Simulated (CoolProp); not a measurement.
R1234yf at 310.5 K and 5.21 MPa flows at 2.9 m/s in a round tube of 50 mm bore and 1.5 µm roughness, fully developed (64/Re and Nu = 3.66 if laminar; Colebrook and Gnielinski if turbulent). Each further row changes one setting.

Values from CoolProp's reference Helmholtz-energy equation of state, Lemmon 2022.

```csv
case,Reynolds number,Darcy friction factor,pressure drop (Pa/m),heat-transfer coefficient (W/(m² K)),mass flow (kg/h)
as stated,1110000,[?],1100,4230,22100
velocity 5.8 m/s,2220000,0.0112,[?],7930,44300
diameter 100 mm,2220000,[?],488,3830,88600
```

### Question
What belongs in the gaps?

### Answer

- as stated, Darcy friction factor: 0.0121
- velocity 5.8 m/s, pressure drop (Pa/m): 4070
- diameter 100 mm, Darcy friction factor: 0.0107

Viscosity comes from a separate model (Bell 2016), an estimate that may be off by 10 % or more. Thermal conductivity comes from a separate model (Perkins 2011).
